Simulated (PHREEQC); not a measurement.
**Metal-bearing waste water**

Consider water at 25 °C with 0.0012 mol/kgw FeCl3, 0.01 mol/kgw MgSO4, 0.053 mol/kgw H2SO4 and 0.00075 mol/kgw NaCl. Closed to the air; pH follows from the charge balance.

The numbers come from PHREEQC with the ion-association model, wateq4f.dat.

Q: Give the saturation index SI = log(IAP/K) of Goethite (FeOOH), Hematite (Fe2O3), Epsomite (MgSO4:7H2O), before anything precipitates. Which could form?

A: Goethite -0.22; Hematite +1.58; Epsomite -2.67. Supersaturated: Hematite. (pH 1.27.)
